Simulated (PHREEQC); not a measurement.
# Acid mine or pickling water

A made-up water analysis in mmol/kgw, 25 °C, pH 2.16, pe 8.3:

```json
[
 {"constituent": "Na", "mmol/kgw": "88.8"},
 {"constituent": "K", "mmol/kgw": "1.16"},
 {"constituent": "Ca", "mmol/kgw": "4.4"},
 {"constituent": "Mg", "mmol/kgw": "1.59"},
 {"constituent": "Cl", "mmol/kgw": "21.8"},
 {"constituent": "S(6)", "mmol/kgw": "44.6"},
 {"constituent": "Zn", "mmol/kgw": "0.197"},
 {"constituent": "F", "mmol/kgw": "0.0645"},
 {"constituent": "Ni", "mmol/kgw": "2.51"},
 {"constituent": "Ba", "mmol/kgw": "0.02"},
 {"constituent": "Pb", "mmol/kgw": "0.192"}
]
```

Cl is adjusted to close the charge balance.
Valence states are taken as typed.

Model: ion-association model, wateq4f.dat, run in PHREEQC.

No solid was allowed to form.

**Question.** Estimate the ionic strength.

**Answer.** ionic strength 0.139 mol/kgw.

**Question.** In which forms is Mg present?

**Answer.** Mg+2 55 %, MgSO4 45 % of the Mg.

Saturation is exceeded, for instance for Barite, Anglesite; the values hold only as long as no solid forms. Species that the database lacks are ignored.
